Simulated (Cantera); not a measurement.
A perfectly stirred reactor is fed with C₂H₄ : O₂ : N₂ = 0.03 : 0.0022 : 1 (molar parts), equivalence ratio 41, at 3750 Torr; it is held at 1348 K, and followed from long to short residence time.

Computed with Cantera and GRI-Mech 3.0 (53 species, 325 reactions). GRI-Mech 3.0 was tuned for natural gas; its chemistry of ethylene as a main component is partial and can be far from experiment. GRI-Mech 3.0 stops at C3 and has no aromatics, soot or wall deposition, so with more carbon than oxygen in the feed, carbon stays in small species such as C2H2 where larger ones or solid carbon would form.

**Question.** What does this change do: N2 1 to 4 parts?

**Answer.** 
```csv
quantity,before,after
x(C₂H₄) at τ = 27.0 s,0.00291,0.000340
x(O₂) at τ = 27.0 s,3.39e-6,3.19e-6
x(HO₂) at τ = 27.0 s,5.97e-10,6.12e-10
x(O) at τ = 27.0 s,2.52e-12,2.47e-12
x(CH₂O) at τ = 27.0 s,1.51e-7,4.65e-8
x(C₂H₄) at τ = 78.0 ms,0.00716,0.00159
x(O₂) at τ = 78.0 ms,9.50e-5,7.22e-5
x(HO₂) at τ = 78.0 ms,9.70e-8,6.30e-8
x(O) at τ = 78.0 ms,8.11e-10,7.08e-10
x(CH₂O) at τ = 78.0 ms,6.12e-6,1.62e-6
```
